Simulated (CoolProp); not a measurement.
CHF3 (R23) at 174.78 K and 0.00815 MPa is throttled through a valve to 0.00211 MPa with no heat exchange. Each further row changes one setting.

Model: reference Helmholtz-energy equation of state, Penoncello 2003, in CoolProp.

```tsv
case	temperature change (K)	final density (kg/m³)
as stated	-0.7	0.102
outlet pressure 0.000633 MPa	-0.8	0.0307
outlet pressure 0.00274 MPa	-0.6	0.133
```
